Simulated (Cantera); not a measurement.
An adiabatic, constant-volume homogeneous reactor starts with C2H4 : O2 : N2 = 1 : 5.08 : 19.1 (molar parts), equivalence ratio 0.59, at 975 K and 20.0 bar. Integrator tolerance rtol = 1e-08.

Detailed kinetics in Cantera: GRI-Mech 3.0 (53 species, 325 reactions). GRI-Mech 3.0 was tuned for natural gas; its chemistry of ethylene as a main component is partial and can be far from experiment. The pressure lies above the range GRI-Mech 3.0 was tuned for (to about 10 atm). Below about 1000 K GRI-Mech 3.0 lacks low-temperature oxidation paths.

Q: What does this change do: initial temperature 975 to 1250 K?

A: 
```json
[
 {"quantity": "time of steepest temperature rise", "before": "47.2 ms", "after": "0.386 ms"},
 {"quantity": "temperature at 9.00 s", "before": "2609 K", "after": "2780 K"},
 {"quantity": "equilibrium temperature", "before": "2609 K", "after": "2780 K"},
 {"quantity": "x(C2H4) at 9.00 s", "before": "<1e-12 (gas-phase equilibrium <1e-12)", "after": "<1e-12 (gas-phase equilibrium <1e-12)"},
 {"quantity": "x(O2) at 9.00 s", "before": "0.0740 (gas-phase equilibrium 0.0740)", "after": "0.0721 (gas-phase equilibrium 0.0721)"},
 {"quantity": "x(CH2) at 9.00 s", "before": "<1e-12 (gas-phase equilibrium <1e-12)", "after": "<1e-12 (gas-phase equilibrium <1e-12)"},
 {"quantity": "x(OH) at 9.00 s", "before": "0.00500 (gas-phase equilibrium 0.00500)", "after": "0.00809 (gas-phase equilibrium 0.00809)"},
 {"quantity": "x(H2O2) at 9.00 s", "before": "1.34e-6 (gas-phase equilibrium 1.34e-6)", "after": "1.61e-6 (gas-phase equilibrium 1.61e-6)"},
 {"quantity": "x(CO) at 9.00 s", "before": "0.00248 (gas-phase equilibrium 0.00248)", "after": "0.00571 (gas-phase equilibrium 0.00571)"},
 {"quantity": "x(NO) at 9.00 s", "before": "0.0160 (gas-phase equilibrium 0.0160)", "after": "0.0204 (gas-phase equilibrium 0.0204)"}
]
```

Q: What does this change do: 0.14 parts H2 added?

A: 
| quantity | before | after |
|---|---|---|
| time of steepest temperature rise | 47.2 ms | 9.36 ms |
| temperature at 9.00 s | 2609 K | 2636 K |
| equilibrium temperature | 2609 K | 2636 K |
| x(C2H4) at 9.00 s | <1e-12 (gas-phase equilibrium <1e-12) | <1e-12 (gas-phase equilibrium <1e-12) |
| x(O2) at 9.00 s | 0.0740 (gas-phase equilibrium 0.0740) | 0.0709 (gas-phase equilibrium 0.0709) |
| x(CH2) at 9.00 s | <1e-12 (gas-phase equilibrium <1e-12) | <1e-12 (gas-phase equilibrium <1e-12) |
| x(OH) at 9.00 s | 0.00500 (gas-phase equilibrium 0.00500) | 0.00549 (gas-phase equilibrium 0.00549) |
| x(H2O2) at 9.00 s | 1.34e-6 (gas-phase equilibrium 1.34e-6) | 1.48e-6 (gas-phase equilibrium 1.48e-6) |
| x(CO) at 9.00 s | 0.00248 (gas-phase equilibrium 0.00248) | 0.00285 (gas-phase equilibrium 0.00285) |
| x(NO) at 9.00 s | 0.0160 (gas-phase equilibrium 0.0160) | 0.0164 (gas-phase equilibrium 0.0164) |
